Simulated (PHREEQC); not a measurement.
Part of a PHREEQC output (ion-association model, phreeqc.dat) (species under 1e-09 mol/kgw left out):

```
Initial solution 1.

-----------------------------Solution composition------------------------------

	Elements           Molality       Moles

	C(4)              2.791e-03   2.791e-03  Equilibrium with CO2(g)
	F                 6.800e-01   6.800e-01
	Na                1.800e-02   1.800e-02
	S(6)              3.600e-03   3.600e-03
	Si                8.200e-02   8.200e-02

----------------------------Description of solution----------------------------

                                       pH  =   0.918      Charge balance
                                       pe  =   4.000
    Specific Conductance (µS/cm,  25°C)  = 42302
                        Density (g/cm³)  =   1.01169
                               Volume (L)  =   1.00470
                        Activity of water  =   0.992
                 Ionic strength (mol/kgw)  =   2.538e-01
                       Mass of water (kg)  =   1.000e+00
                 Total alkalinity (eq/kg)  =  -6.692e-01
                       Total CO2 (mol/kg)  =   2.791e-03
                       Temperature (°C)  =  25.00
                           Pressure (atm)  = 100.00
                  Electrical balance (eq)  =  -6.267e-14
 Percent error, 100*(Cat-|An|)/(Cat+|An|)  =  -0.00
                               Iterations  =  19
                                  Total H  = 1.113536e+02
                                  Total O  = 5.552620e+01

----------------------------Distribution of species----------------------------

                                               Log       Log       Log    mole V
   Species          Molality    Activity  Molality  Activity     Gamma  cm³/mol

   H+              1.531e-01   1.209e-01    -0.815    -0.918    -0.103      0.00
   H2O             5.551e+01   9.924e-01     1.744    -0.003     0.000     17.99
C(4)          2.791e-03
   CO2             2.791e-03   2.959e-03    -2.554    -2.529     0.025     34.39
   (CO2)2          1.516e-07   1.607e-07    -6.819    -6.794     0.025     68.77
   HCO3-           1.642e-08   1.203e-08    -7.785    -7.920    -0.135     25.79
F             6.800e-01
   HF              1.841e-01   1.952e-01    -0.735    -0.709     0.025     12.70
   SiF6-2          8.200e-02   2.260e-02    -1.086    -1.646    -0.560     43.97
   F-              1.650e-03   1.137e-03    -2.782    -2.944    -0.162     -0.61
   HF2-            1.104e-03   8.161e-04    -2.957    -3.088    -0.131     22.53
   NaF             7.901e-06   8.377e-06    -5.102    -5.077     0.025      7.56
Na            1.800e-02
   Na+             1.797e-02   1.327e-02    -1.745    -1.877    -0.132     -0.56
   NaSO4-          1.780e-05   1.304e-05    -4.750    -4.885    -0.135     17.45
   NaF             7.901e-06   8.377e-06    -5.102    -5.077     0.025      7.56
S(6)          3.600e-03
   HSO4-           2.847e-03   2.104e-03    -2.546    -2.677    -0.131     40.48
   SO4-2           7.349e-04   1.978e-04    -3.134    -3.704    -0.570     15.81
   NaSO4-          1.780e-05   1.304e-05    -4.750    -4.885    -0.135     17.45
Si            8.200e-02
   SiF6-2          8.200e-02   2.260e-02    -1.086    -1.646    -0.560     43.97

------------------------------Saturation indices-------------------------------

  Phase               SI** log IAP   log K(298 K, 100 atm)

  Chalcedony       -6.84    -10.38   -3.54  SiO2
  CO2(g)           -1.00     -2.53   -1.53  CO2	 Pressure   0.1 atm, phi 0.999
  H2(g)            -9.88    -13.04   -3.15  H2
  H2O(g)           -1.47     -0.00    1.47  H2O
  O2(g)           -63.46    -66.41   -2.95  O2
  Quartz           -6.41    -10.38   -3.97  SiO2
  SiO2(a)          -7.64    -10.38   -2.74  SiO2

**For a gas, SI = log10(fugacity). Fugacity = pressure * phi / 1 atm.
  For ideal gases, phi = 1.
```

What share of the F does its main species hold, and what mean charge does dissolved F carry?

SiF6-2 holds 72 % of the F; over all its species the charge per F is -0.25.

No solid was allowed to form. Under pressure, the constants of complexes without a molar volume in the database are unreliable. SiF6-2 is the database's only silicon fluoride. Rows of some solids may be left out of the saturation table. The pe isn't typed and stays at its default of 4, so the indices of metals, sulfur and redox gases mean little. The printed conductance leaves out ions that have no diffusion coefficient in the database. Solids without a molar volume get a wrong pressure term in the table.
